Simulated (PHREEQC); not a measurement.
0.85 g of hydrous ferric oxide (600 m²/g; 0.2 weak and 0.005 strong sites per Fe, Dzombak-Morel constants, diffuse double layer) in 1 kg of water with 0.1 mol/kgw of an inert sodium salt and 1.6e-05 mol Na2SO4, at 25 °C; the pH is set by adding NaOH or the inert anion's acid. O2 is buffered at 0.21 atm. CO2 from the air is kept out. Precipitation was switched off in this run.

Base run: PHREEQC, ion-association model, wateq4f.dat. Each further column changes one thing. The table gives surface charge σ (C/m²).

```
pH       base  background salt from 0.1 to 0.01 mol/kgw  oxide from 0.85 to 4.2 g/kgw  0.00051 mol/kgw CdCl2 added
-----  ------  ----------------------------------------  ----------------------------  ---------------------------
4       0.316                                     0.215                         0.321                        0.316
5.33    0.174                                         …                         0.177                            …
6.67    0.062                                         …                         0.063                            …
8       0.004                                     0.001                         0.004                        0.024
9.33   -0.051                                         …                        -0.051                            …
10.67  -0.154                                    -0.075                        -0.155                       -0.090
12     -0.307                                    -0.230                        -0.308                       -0.162
```

Question: What belongs in the gaps?

Answer: 
- 5.33, background salt from 0.1 to 0.01 mol/kgw: 0.087
- 5.33, 0.00051 mol/kgw CdCl2 added: 0.176
- 6.67, background salt from 0.1 to 0.01 mol/kgw: 0.025
- 6.67, 0.00051 mol/kgw CdCl2 added: 0.068
- 9.33, background salt from 0.1 to 0.01 mol/kgw: -0.020
- 9.33, 0.00051 mol/kgw CdCl2 added: -0.022

 In at least one series the solution becomes supersaturated in solids that the run did not let form, among them Cd(OH)2.
